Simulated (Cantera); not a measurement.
An adiabatic, constant-pressure homogeneous reactor starts with C₂H₄ : O₂ : N₂ = 1 : 4.92 : 16.7 (molar parts), equivalence ratio 0.61, at 1625 K and 2180 Torr. Integrator tolerance rtol = 1e-08.

Computed with Cantera and GRI-Mech 3.0 (53 species, 325 reactions). GRI-Mech 3.0 was tuned for natural gas; its chemistry of ethylene as a main component is partial and can be far from experiment.

```csv
quantity,before,after
time of steepest temperature rise,8.89 µs,23.6 µs
temperature at 0.300 s,2761 K,2699 K
equilibrium temperature,2761 K,2699 K
x(C₂H₄) at 0.300 s,<1e-12 (gas-phase equilibrium <1e-12),<1e-12 (gas-phase equilibrium <1e-12)
x(O₂) at 0.300 s,0.0768 (gas-phase equilibrium 0.0768),0.0781 (gas-phase equilibrium 0.0781)
x(H₂O₂) at 0.300 s,4.13e-7 (gas-phase equilibrium 4.13e-7),2.11e-7 (gas-phase equilibrium 2.11e-7)
x(C₂H₆) at 0.300 s,<1e-12 (gas-phase equilibrium <1e-12),<1e-12 (gas-phase equilibrium <1e-12)
x(H₂) at 0.300 s,0.00298 (gas-phase equilibrium 0.00298),0.00378 (gas-phase equilibrium 0.00378)
x(O) at 0.300 s,0.00762 (gas-phase equilibrium 0.00762),0.0101 (gas-phase equilibrium 0.0101)
```

Task: Which change was made?
A) C2H4 1 to 2.5 parts
B) pressure from 2180 Torr to 750 Torr
C) pressure from 2180 Torr to 4800 Torr
D) pressure from 2180 Torr to 2030 Torr

Result: B, pressure from 2180 Torr to 750 Torr
